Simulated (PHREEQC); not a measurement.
Solution (28 °C): 0.00084 mol/kgw CdSO4, 3.8e-05 mol/kgw H3BO3 and 0.00077 mol/kgw MnSO4. Closed to the air; pH follows from the charge balance.

Computed with PHREEQC (ion-association model, phreeqc.dat).

Give the saturation index SI = log(IAP/K) of Cd(OH)2 (Cd(OH)2), Pyrochroite (Mn(OH)2), before anything precipitates. Which could form?

Cd(OH)2 -3.93; Pyrochroite -5.48. All of them are undersaturated. (pH 6.51.)

A positive SI says that a solid can form, not how fast.
